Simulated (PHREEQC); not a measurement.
PHREEQC input (ion-association model, phreeqc.dat):

```
SOLUTION 1
  temp 19
  units mg/kgw
  pH 2.45
  pe 10.4
  Na 1500
  K 154
  Ca 219
  Mg 194
  Cl 918
  S(6) 3690 as SO4
  Mn(2) 0.606
  Cu(2) 15.1
  N(5) 2.07 as NO3
  Sr 7.45
END
```

Output (species under 1e-10 mol/kgw left out):

```
Initial solution 1.

-----------------------------Solution composition------------------------------

	Elements           Molality       Moles

	Ca                5.464e-03   5.464e-03
	Cl                2.589e-02   2.589e-02
	Cu(2)             2.376e-04   2.376e-04
	K                 3.938e-03   3.938e-03
	Mg                7.980e-03   7.980e-03
	Mn(2)             1.103e-05   1.103e-05
	N(5)              3.338e-05   3.338e-05
	Na                6.525e-02   6.525e-02
	S(6)              3.841e-02   3.841e-02
	Sr                8.503e-05   8.503e-05

----------------------------Description of solution----------------------------

                                       pH  =   2.450
                                       pe  =  10.400
    Specific Conductance (µS/cm,  19°C)  = 8128
                        Density (g/cm³)  =   1.00422
                               Volume (L)  =   1.00248
                        Activity of water  =   0.998
                 Ionic strength (mol/kgw)  =   1.208e-01
                       Mass of water (kg)  =   1.000e+00
                 Total alkalinity (eq/kg)  =  -8.036e-03
                       Temperature (°C)  =  19.00
                  Electrical balance (eq)  =   2.025e-03
 Percent error, 100*(Cat-|An|)/(Cat+|An|)  =   1.17
                               Iterations  =   5
                                  Total H  = 1.110205e+02
                                  Total O  = 5.565996e+01

----------------------------Distribution of species----------------------------

                                               Log       Log       Log    mole V
   Species          Molality    Activity  Molality  Activity     Gamma  cm³/mol

   H+              4.332e-03   3.548e-03    -2.363    -2.450    -0.087      0.00
   H2O             5.551e+01   9.976e-01     1.744    -0.001     0.000     18.04
Ca            5.464e-03
   Ca+2            3.437e-03   1.285e-03    -2.464    -2.891    -0.427    -17.50
   CaSO4           1.970e-03   2.026e-03    -2.705    -2.693     0.012      7.25
   CaHSO4+         5.635e-05   4.355e-05    -4.249    -4.361    -0.112     (0)
Cl            2.589e-02
   Cl-             2.589e-02   1.954e-02    -1.587    -1.709    -0.122     18.15
   CuCl+           2.759e-06   2.090e-06    -5.559    -5.680    -0.121      2.66
   MnCl+           2.741e-07   2.119e-07    -6.562    -6.674    -0.112     -4.58
   CuCl2           1.997e-08   2.053e-08    -7.700    -7.688     0.012     23.43
   MnCl2           1.758e-09   1.808e-09    -8.755    -8.743     0.012     93.92
Cu(2)         2.376e-04
   Cu+2            1.401e-04   5.362e-05    -3.854    -4.271    -0.417    -25.89
   CuSO4           9.476e-05   9.744e-05    -4.023    -4.011     0.012     12.28
   CuCl+           2.759e-06   2.090e-06    -5.559    -5.680    -0.121      2.66
   CuCl2           1.997e-08   2.053e-08    -7.700    -7.688     0.012     23.43
   CuOH+           1.990e-10   1.507e-10    -9.701    -9.822    -0.121     (0)
K             3.938e-03
   K+              3.727e-03   2.804e-03    -2.429    -2.552    -0.124      9.05
   KSO4-           2.111e-04   1.644e-04    -3.675    -3.784    -0.109     34.21
Mg            7.980e-03
   Mg+2            4.673e-03   1.829e-03    -2.330    -2.738    -0.408    -20.89
   MgSO4           3.306e-03   3.399e-03    -2.481    -2.469     0.012      5.59
Mn(2)         1.103e-05
   Mn+2            6.952e-06   2.661e-06    -5.158    -5.575    -0.417    -18.13
   MnSO4           3.802e-06   3.910e-06    -5.420    -5.408     0.012     25.44
   MnCl+           2.741e-07   2.119e-07    -6.562    -6.674    -0.112     -4.58
   MnCl2           1.758e-09   1.808e-09    -8.755    -8.743     0.012     93.92
N(5)          3.338e-05
   NO3-            3.338e-05   2.470e-05    -4.476    -4.607    -0.131     29.16
Na            6.525e-02
   Na+             6.246e-02   4.849e-02    -1.204    -1.314    -0.110     -1.38
   NaSO4-          2.788e-03   2.171e-03    -2.555    -2.663    -0.109     16.70
S(6)          3.841e-02
   SO4-2           2.630e-02   9.285e-03    -1.580    -2.032    -0.452     14.76
   HSO4-           3.648e-03   2.819e-03    -2.438    -2.550    -0.112     40.10
   MgSO4           3.306e-03   3.399e-03    -2.481    -2.469     0.012      5.59
   NaSO4-          2.788e-03   2.171e-03    -2.555    -2.663    -0.109     16.70
   CaSO4           1.970e-03   2.026e-03    -2.705    -2.693     0.012      7.25
   KSO4-           2.111e-04   1.644e-04    -3.675    -3.784    -0.109     34.21
   CuSO4           9.476e-05   9.744e-05    -4.023    -4.011     0.012     12.28
   CaHSO4+         5.635e-05   4.355e-05    -4.249    -4.361    -0.112     (0)
   SrSO4           3.243e-05   3.334e-05    -4.489    -4.477     0.012     23.99
   MnSO4           3.802e-06   3.910e-06    -5.420    -5.408     0.012     25.44
Sr            8.503e-05
   Sr+2            5.260e-05   1.979e-05    -4.279    -4.703    -0.424    -16.98
   SrSO4           3.243e-05   3.334e-05    -4.489    -4.477     0.012     23.99

------------------------------Saturation indices-------------------------------

  Phase               SI** log IAP   log K(292 K,   1 atm)

  Celestite        -0.11     -6.74   -6.63  SrSO4
  Gypsum           -0.34     -4.93   -4.58  CaSO4:2H2O
  H2(g)           -25.74    -28.82   -3.09  H2
  H2O(g)           -1.66     -0.00    1.66  H2O
  Halite           -4.59     -3.02    1.57  NaCl
  Hausmannite     -38.87     23.67   62.54  Mn3O4
  Manganite       -13.17     12.17   25.34  MnOOH
  O2(g)           -33.86    -36.71   -2.85  O2
  Pyrochroite     -15.88     -0.68   15.20  Mn(OH)2
  Pyrolusite      -17.34     25.02   42.36  MnO2:H2O
  Sylvite          -5.13     -4.26    0.87  KCl

**For a gas, SI = log10(fugacity). Fugacity = pressure * phi / 1 atm.
  For ideal gases, phi = 1.
```

Precipitation was switched off in this run. Species that the database lacks are ignored. Rows of some solids may be left out of the saturation table.
